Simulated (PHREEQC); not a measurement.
PHREEQC input (ion-association model, phreeqc.dat):

```
SOLUTION 1
  temp 25
  units mol/kgw
  pH 7 charge
  F 0.26132
  Si 0.00022
  P 0.0008
END
```

Output (species under 1e-10 mol/kgw left out):

```
Initial solution 1.

-----------------------------Solution composition------------------------------

	Elements           Molality       Moles

	F                 2.613e-01   2.613e-01
	P                 8.000e-04   8.000e-04
	Si                2.200e-04   2.200e-04

----------------------------Description of solution----------------------------

                                       pH  =   1.753      Charge balance
                                       pe  =   4.000
    Specific Conductance (µS/cm,  25°C)  = 6822
                        Density (g/cm³)  =   0.99922
                               Volume (L)  =   1.00610
                        Activity of water  =   0.995
                 Ionic strength (mol/kgw)  =   2.008e-02
                       Mass of water (kg)  =   1.000e+00
                 Total alkalinity (eq/kg)  =  -2.621e-01
                       Temperature (°C)  =  25.00
                  Electrical balance (eq)  =  -3.501e-12
 Percent error, 100*(Cat-|An|)/(Cat+|An|)  =  -0.00
                               Iterations  =  19
                                  Total H  = 1.112753e+02
                                  Total O  = 5.550942e+01

----------------------------Distribution of species----------------------------

                                               Log       Log       Log    mole V
   Species          Molality    Activity  Molality  Activity     Gamma  cm³/mol

   H+              1.986e-02   1.766e-02    -1.702    -1.753    -0.051      0.00
   H2O             5.551e+01   9.954e-01     1.744    -0.002     0.000     18.07
F             2.613e-01
   HF              2.318e-01   2.329e-01    -0.635    -0.633     0.002     12.50
   F-              1.015e-02   8.793e-03    -1.994    -2.056    -0.062     -1.21
   HF2-            9.026e-03   7.857e-03    -2.045    -2.105    -0.060     22.16
   SiF6-2          2.200e-04   1.282e-04    -3.658    -3.892    -0.234     42.99
P             8.000e-04
   H3PO4           5.550e-04   5.576e-04    -3.256    -3.254     0.002     47.41
   H2PO4-          2.450e-04   2.145e-04    -3.611    -3.669    -0.058     33.33
   HPO4-2          1.294e-09   7.540e-10    -8.888    -9.123    -0.234      7.13
Si            2.200e-04
   SiF6-2          2.200e-04   1.282e-04    -3.658    -3.892    -0.234     42.99

------------------------------Saturation indices-------------------------------

  Phase               SI** log IAP   log K(298 K,   1 atm)

  Chalcedony      -11.18    -14.73   -3.55  SiO2
  H2(g)           -11.55    -14.66   -3.10  H2
  H2O(g)           -1.50     -0.00    1.50  H2O
  O2(g)           -60.18    -63.07   -2.89  O2
  Quartz          -10.75    -14.73   -3.98  SiO2
  SiO2(a)         -12.02    -14.73   -2.71  SiO2

**For a gas, SI = log10(fugacity). Fugacity = pressure * phi / 1 atm.
  For ideal gases, phi = 1.
```

This is a speciation only: nothing precipitates in the calculation. SiF6-2 is the database's only silicon fluoride. Rows of some solids may be left out of the saturation table. The pe isn't typed and stays at its default of 4, so the indices of metals, sulfur and redox gases mean little. The printed conductance leaves out ions that have no diffusion coefficient in the database.
